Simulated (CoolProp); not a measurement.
A single-stage vapour-compression cycle with the fluid: evaporating at 321.15 K (dew point), condensing at 358.15 K (bubble point), superheat 2 K, subcooling 0 K, compressor efficiency 0.75, no pressure losses. The same conditions are run with several fluids, on thermodynamics alone (safety and materials aside).

The numbers come from the reference Helmholtz-energy equation of state of each fluid (isohexane: Lemmon 2006; diethyl ether: Thol 2014; chloromethane (R40): Thol 2014; R142b: Lemmon 2006; c-C4F8 (RC318): Platzer 1990; dimethyl ether: Wu 2011) in CoolProp. The equations of Platzer and Polt are older, rougher fits.

```json
[
 {"fluid": "isohexane", "cooling COP": "5.41", "pressure ratio": "3.10", "discharge temperature (K)": "358.1", "refrigerating effect (kJ/kg)": "245", "volumetric capacity (kJ/m³)": "550"},
 {"fluid": "diethyl ether", "cooling COP": "5.41", "pressure ratio": "2.85", "discharge temperature (K)": "358.1", "refrigerating effect (kJ/kg)": "257", "volumetric capacity (kJ/m³)": "1210"},
 {"fluid": "chloromethane (R40)", "cooling COP": "5.36", "pressure ratio": "2.27", "discharge temperature (K)": "393.0", "refrigerating effect (kJ/kg)": "280", "volumetric capacity (kJ/m³)": "6670"},
 {"fluid": "R142b", "cooling COP": "5.10", "pressure ratio": "2.37", "discharge temperature (K)": "365.1", "refrigerating effect (kJ/kg)": "133", "volumetric capacity (kJ/m³)": "3760"},
 {"fluid": "c-C4F8 (RC318)", "cooling COP": "3.99", "pressure ratio": "2.44", "discharge temperature (K)": "358.2", "refrigerating effect (kJ/kg)": "48.5", "volumetric capacity (kJ/m³)": "2640"},
 {"fluid": "dimethyl ether", "cooling COP": "5.03", "pressure ratio": "2.26", "discharge temperature (K)": "371.8", "refrigerating effect (kJ/kg)": "264", "volumetric capacity (kJ/m³)": "5970"}
]
```

The compression ends wet for: isohexane; diethyl ether; c-C4F8 (RC318).
